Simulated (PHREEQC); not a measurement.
Part of a PHREEQC output (ion-association model, wateq4f.dat) (species under 1e-09 mol/kgw left out):

```
Initial solution 1.

-----------------------------Solution composition------------------------------

	Elements           Molality       Moles

	Ca                5.600e-02   5.600e-02
	Cl                1.960e-01   1.960e-01
	K                 4.100e-01   4.100e-01
	Na                8.400e-02   8.400e-02

----------------------------Description of solution----------------------------

                                       pH  =  13.376      Charge balance
                                       pe  =   4.000
                        Activity of water  =   0.981
                 Ionic strength (mol/kgw)  =   5.966e-01
                       Mass of water (kg)  =   1.000e+00
                 Total alkalinity (eq/kg)  =   4.100e-01
                       Temperature (°C)  =  25.00
                  Electrical balance (eq)  =  -9.971e-13
 Percent error, 100*(Cat-|An|)/(Cat+|An|)  =  -0.00
                               Iterations  =  11
                                  Total H  = 1.114224e+02
                                  Total O  = 5.591622e+01

----------------------------Distribution of species----------------------------

                                               Log       Log       Log    mole V
   Species          Molality    Activity  Molality  Activity     Gamma  cm³/mol

   OH-             3.773e-01   2.334e-01    -0.423    -0.632    -0.209     (0)
   H2O             5.551e+01   9.809e-01     1.744    -0.008     0.000     18.07
Ca            5.600e-02
   CaOH+           3.271e-02   2.283e-02    -1.485    -1.641    -0.156     (0)
   Ca+2            2.329e-02   5.902e-03    -1.633    -2.229    -0.596     (0)
Cl            1.960e-01
   Cl-             1.960e-01   1.238e-01    -0.708    -0.907    -0.200     (0)
K             4.100e-01
   K+              4.100e-01   2.589e-01    -0.387    -0.587    -0.200     (0)
Na            8.400e-02
   Na+             8.400e-02   5.936e-02    -1.076    -1.226    -0.151     (0)

------------------------------Saturation indices-------------------------------

  Phase               SI** log IAP   log K(298 K,   1 atm)

  H2(g)           -34.75    -37.90   -3.15  H2
  H2O(g)           -1.52     -0.01    1.51  H2O
  Halite           -3.72     -2.13    1.58  NaCl
  O2(g)           -13.70    -16.59   -2.89  O2
  Portlandite       1.71     24.51   22.80  Ca(OH)2

**For a gas, SI = log10(fugacity). Fugacity = pressure * phi / 1 atm.
  For ideal gases, phi = 1.
```

### Question
What share of the Ca does its main species hold, and what mean charge does dissolved Ca carry?

### Answer
CaOH+ holds 58 % of the Ca; over all its species the charge per Ca is 1.42.

Precipitation was switched off in this run. Saturation is exceeded, for instance for Portlandite; the values hold only as long as no solid forms. Rows of some solids may be left out of the saturation table. The pe isn't typed and stays at its default of 4, so the indices of metals, sulfur and redox gases mean little.
